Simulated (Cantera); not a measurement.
An isothermal, constant-pressure homogeneous reactor starts with 0.985 % C₂H₆, 0.542 % O₂, 98.5 % N₂, at 1325 K and 1000000 Pa.

Computed with Cantera and GRI-Mech 3.0 (53 species, 325 reactions). GRI-Mech 3.0 stops at C3 and has no aromatics, soot or wall deposition, so with more carbon than oxygen in the feed, carbon stays in small species such as C2H2 where larger ones or solid carbon would form.

x: mole fraction; the columns are a selection and need not sum to one.

```
t (s)       x C₂H₆     x O₂    x C₂H₄     x CH₂     x H₂      x CO
--------  --------  -------  --------  --------  -------  --------
5.00e-6    0.00984  0.00542   4.12e-7  8.40e-12  3.27e-7  3.49e-11
3.52e-5    0.00975  0.00540   7.58e-5  6.58e-10  6.44e-5   7.96e-8
0.000247   0.00667        …   0.00275   7.60e-9  0.00253  0.000155
0.00174   0.000219        …   0.00443   2.59e-8   0.0106   0.00473
0.0122     2.53e-5        …   0.00251   1.73e-9   0.0122   0.00609
0.0862     6.52e-6        …   0.00148  4.90e-11   0.0131   0.00625
0.606      3.92e-6        …   0.00109  3.58e-12   0.0134   0.00624
4.26       3.57e-6   <1e-12  0.000982  3.30e-12   0.0128   0.00611
30.0       3.31e-6   <1e-12  0.000773  2.83e-12   0.0116   0.00584
```

Question: Fill in the missing entries.

Answer: 
- 0.000247, x O₂: 0.00489
- 0.00174, x O₂: 0.000822
- 0.0122, x O₂: 8.02e-5
- 0.0862, x O₂: 4.94e-6
- 0.606, x O₂: 1.53e-9
